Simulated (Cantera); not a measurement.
Standard-state values (1 bar) from the NASA 1993 polynomials, evaluated with Cantera. Values are per mole of reaction as written; species without (g) are pure solids or liquids, kept so even where they would boil at 1 bar.

**Question.** Between 300 and 873 K, where is each reaction favourable under standard conditions?
- Li(g) + LiOH → Li2O + H(g)

**Answer.** 
- Li(g) + LiOH → Li2O + H(g): ΔG° is -46 kJ at 300 K and -28 kJ at 873 K; it stays negative (K > 1). ΔH° is -74 kJ and ΔS° -53 J/K at 873 K.
